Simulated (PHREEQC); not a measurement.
0.47 g of hydrous ferric oxide (600 m²/g; 0.2 weak and 0.005 strong sites per Fe, Dzombak-Morel constants, diffuse double layer) in 1 kg of water with 0.001 mol/kgw of an inert sodium salt and 9.1e-05 mol CuSO4, at 25 °C; the pH is set by adding NaOH or the inert anion's acid. Oxygen is held at 0.21 atm. No CO2 enters from the air. No solid was allowed to form.

All values are PHREEQC results (ion-association model, wateq4f.dat), not measurements.

| pH | S sorbed (%) | Cu sorbed (%) | surface charge σ (C/m²) |
|---|---|---|---|
| 3 | 100.0 | 0.1 | 0.222 |
| 3.5 | 100.0 | 0.6 | 0.157 |
| 4 | 100.0 | 4.3 | 0.105 |
| 4.5 | 100.0 | 19.0 | 0.068 |
| 5 | 99.9 | 48.8 | 0.043 |
| 5.5 | 99.3 | 84.6 | 0.026 |
| 6 | 95.6 | 97.7 | 0.016 |
| 6.5 | 77.6 | 99.7 | 0.010 |
| 7 | 40.8 | 99.9 | 0.007 |
| 7.5 | 10.5 | 99.9 | 0.004 |
| 8 | 1.4 | 99.9 | 0.001 |
| 8.5 | 0.2 | 99.9 | -0.001 |
| 9 | 0.0 | 99.9 | -0.004 |

The database's constant for dissolved Cu(OH)2 is higher than later reviews accept. The oxide is taken as insoluble; below pH 4 it would dissolve.
